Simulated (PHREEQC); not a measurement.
Part of a PHREEQC output (Pitzer model, pitzer.dat) (species under 1e-09 mol/kgw left out):

```
Initial solution 1.

-----------------------------Solution composition------------------------------

	Elements           Molality       Moles

	B                 5.200e-02   5.200e-02
	Ca                3.800e+00   3.800e+00
	Cl                9.480e+00   9.480e+00
	Mg                9.400e-01   9.400e-01
	Na                2.600e-02   2.600e-02

----------------------------Description of solution----------------------------

                                       pH  =   5.332      Charge balance
                                       pe  =   4.000
    Specific Conductance (µS/cm,  25°C)  = 134060
                        Density (g/cm³)  =   1.32107
                               Volume (L)  =   1.14715
                        Activity of water  =   0.524
                 Ionic strength (mol/kgw)  =   1.420e+01
                       Mass of water (kg)  =   1.000e+00
                 Total alkalinity (eq/kg)  =   2.600e-02
                       Temperature (°C)  =  25.00
                  Electrical balance (eq)  =  -2.956e-14
 Percent error, 100*(Cat-|An|)/(Cat+|An|)  =  -0.00
                               Iterations  =  23
                         Gamma iterations  =   8
                      Osmotic coefficient  =   2.51127
                         Density of water  =   0.99704
                                  Total H  = 1.111909e+02
                                  Total O  = 5.568644e+01

----------------------------Distribution of species----------------------------

                                                    MacInnes  MacInnes
                                MacInnes       Log       Log       Log    mole V
   Species          Molality    Activity  Molality  Activity     Gamma  cm³/mol

   OH-             1.245e-06   1.139e-09    -5.905    -8.943    -3.039     14.89
   H+              7.132e-08   4.657e-06    -7.147    -5.332     1.815      0.00
   H2O             5.551e+01   5.243e-01     1.744    -0.280     0.000     18.07
B             5.200e-02
   B(OH)3          2.515e-02   1.405e-01    -1.599    -0.852     0.747     39.23
   CaB(OH)4+       2.083e-02   2.736e-01    -1.681    -0.563     1.118     (0)
   MgB(OH)4+       3.117e-03   8.737e-02    -2.506    -1.059     1.448     (0)
   B(OH)4-         1.310e-03   9.122e-06    -2.883    -5.040    -2.157     (0)
   B3O3(OH)4-      2.819e-04   6.422e-05    -3.550    -4.192    -0.642     (0)
   B4O5(OH)4-2     1.853e-04   9.155e-09    -3.732    -8.038    -4.306     (0)
Ca            3.800e+00
   Ca+2            3.779e+00   6.714e+02     0.577     2.827     2.250    -11.21
   CaB(OH)4+       2.083e-02   2.736e-01    -1.681    -0.563     1.118     (0)
Cl            9.480e+00
   Cl-             9.480e+00   8.197e+00     0.977     0.914    -0.063     20.98
Mg            9.400e-01
   Mg+2            9.368e-01   3.822e+02    -0.028     2.582     2.611    -14.30
   MgB(OH)4+       3.117e-03   8.737e-02    -2.506    -1.059     1.448     (0)
   MgOH+           8.538e-05   6.679e-05    -4.069    -4.175    -0.107     (0)
Na            2.600e-02
   Na+             2.600e-02   2.422e-01    -1.585    -0.616     0.969      2.70

------------------------------Saturation indices-------------------------------

  Phase               SI** log IAP   log K(298 K,   1 atm)

  Bischofite       -1.87      2.73    4.59  MgCl2:6H2O
  Borax            -7.84      4.62   12.46  Na2(B4O5(OH)4):8H2O
  Boric_acid,s     -0.82     -0.85   -0.03  B(OH)3
  Brucite          -4.42    -15.30  -10.88  Mg(OH)2
  H2O(g)           -1.78     -0.28    1.50  H2O
  Halite           -1.28      0.30    1.58  NaCl
  MgCl2_2H2O      -10.71      3.85   14.56  MgCl2:2H2O
  MgCl2_4H2O       -3.69      3.29    6.98  MgCl2:4H2O
  NaB5O8:5H2O      -4.88      1.02    5.89  NaB5O8:5H2O
  NaBO2:4H2O       -6.55      3.02    9.57  NaBO2:4H2O
  Portlandite      -9.87    -15.06   -5.19  Ca(OH)2

**For a gas, SI = log10(fugacity). Fugacity = pressure * phi / 1 atm.
  For ideal gases, phi = 1.
```

What share of the B does its main species hold, and what mean charge does dissolved B carry?

B(OH)3 holds 48 % of the B; over all its species the charge per B is 0.42.

Precipitation was switched off in this run. In brines, pH and single-ion activities rest on the MacInnes convention. Rows of some solids may be left out of the saturation table. The pe isn't typed and stays at its default of 4, so the indices of metals, sulfur and redox gases mean little.
